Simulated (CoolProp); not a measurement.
A single-stage vapour-compression cycle with the fluid: evaporating at 230.15 K (dew point), condensing at 291.15 K (bubble point), superheat 8 K, subcooling 8 K, compressor efficiency 0.7, no pressure losses. The same conditions are run with several fluids, on thermodynamics alone (safety and materials aside).

The numbers come from the reference Helmholtz-energy equation of state of each fluid (R22: Kamei 1995; carbonyl sulfide: Lemmon 2006; CHF3 (R23): Penoncello 2003; dimethyl ether: Wu 2011; R134a: Tillner-Roth 1994; C3F8 (R218): Lemmon 2006) in CoolProp.

```csv
fluid,cooling COP,pressure ratio,discharge temperature (K),refrigerating effect (kJ/kg),volumetric capacity (kJ/m³)
R22,2.14,9.42,373.4,180,738
carbonyl sulfide,2.13,7.69,406.9,243,1060
CHF3 (R23),1.71,…,…,128,3230
dimethyl ether,2.21,11.3,…,375,379
R134a,2.15,12.3,338.7,164,…
C3F8 (R218),1.80,9.43,…,58.5,438
```

Q: Complete the blanks.

A: 
- CHF3 (R23), pressure ratio: 6.28
- CHF3 (R23), discharge temperature (K): 359.8
- dimethyl ether, discharge temperature (K): 361.4
- R134a, volumetric capacity (kJ/m³): 378
- C3F8 (R218), discharge temperature (K): 293.1
